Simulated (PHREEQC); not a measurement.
Part of a PHREEQC output (ion-association model, phreeqc.dat) (species under 1e-09 mol/kgw left out):

```
Initial solution 1.

-----------------------------Solution composition------------------------------

	Elements           Molality       Moles

	Na                1.060e-01   1.060e-01
	S(6)              5.400e-02   5.400e-02

----------------------------Description of solution----------------------------

                                       pH  =   3.101      Charge balance
                                       pe  =   4.000
    Specific Conductance (µS/cm,   4°C)  = 5284
                        Density (g/cm³)  =   1.00719
                               Volume (L)  =   1.00043
                        Activity of water  =   0.997
                 Ionic strength (mol/kgw)  =   1.465e-01
                       Mass of water (kg)  =   1.000e+00
                 Total alkalinity (eq/kg)  =  -2.000e-03
                       Temperature (°C)  =   3.60
                  Electrical balance (eq)  =   7.195e-11
 Percent error, 100*(Cat-|An|)/(Cat+|An|)  =   0.00
                               Iterations  =   5
                                  Total H  = 1.110144e+02
                                  Total O  = 5.572222e+01

----------------------------Distribution of species----------------------------

                                               Log       Log       Log    mole V
   Species          Molality    Activity  Molality  Activity     Gamma  cm³/mol

   H+              9.722e-04   7.919e-04    -3.012    -3.101    -0.089      0.00
   H2O             5.551e+01   9.974e-01     1.744    -0.001     0.000     18.02
Na            1.060e-01
   Na+             9.929e-02   7.650e-02    -1.003    -1.116    -0.113     -2.56
   NaSO4-          6.713e-03   5.176e-03    -2.173    -2.286    -0.113     16.79
S(6)          5.400e-02
   SO4-2           4.626e-02   1.562e-02    -1.335    -1.806    -0.471     10.90
   NaSO4-          6.713e-03   5.176e-03    -2.173    -2.286    -0.113     16.79
   HSO4-           1.028e-03   7.890e-04    -2.988    -3.103    -0.115     38.25

------------------------------Saturation indices-------------------------------

  Phase               SI** log IAP   log K(276 K,   1 atm)

  H2(g)           -14.22    -17.25   -3.03  H2
  H2O(g)           -2.10     -0.00    2.10  H2O
  O2(g)           -62.62    -65.32   -2.70  O2

**For a gas, SI = log10(fugacity). Fugacity = pressure * phi / 1 atm.
  For ideal gases, phi = 1.
```

Question: What share of the Na does its main species hold, and what mean charge does dissolved Na carry?

Answer: Na+ holds 94 % of the Na; over all its species the charge per Na is 0.87.

No solid was allowed to form. Species that the database lacks are ignored. Constants without temperature data keep their 25 °C values here. Rows of some solids may be left out of the saturation table. The pe isn't typed and stays at its default of 4, so the indices of metals, sulfur and redox gases mean little. Solids whose constants lack an enthalpy keep their 25 °C log K in the table.
